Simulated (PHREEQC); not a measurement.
Predominance of Ag at 25 °C: total Ag 0.005 mol/kgw, in an inert sodium salt; pH is set by adding NaOH or an inert acid, and the ionic strength runs from 0.021 to 0.16 mol/kgw over the map. No CO2 enters from the air. The second axis is pe, inside the stability field of water, with full redox equilibrium. Only these solids could form: Ag2O, AgMetal.  Each point names the form that holds most of the Ag.

The numbers come from PHREEQC with the ion-association model, wateq4f.dat.

**Question.** Which form predominates at each of these points? (1) pH 13, pe -7 (Eh -0.41 V); (2) pH 6, pe 12.5 (Eh 0.74 V); (3) pH 8, pe -5.5 (Eh -0.33 V); (4) pH 1, pe 12.5 (Eh 0.74 V).

**Answer.** (1) AgMetal (solid); (2) Ag+; (3) AgMetal (solid); (4) Ag+.

Phases and species missing from the database can't appear, and slow reactions may keep a real system off this map.
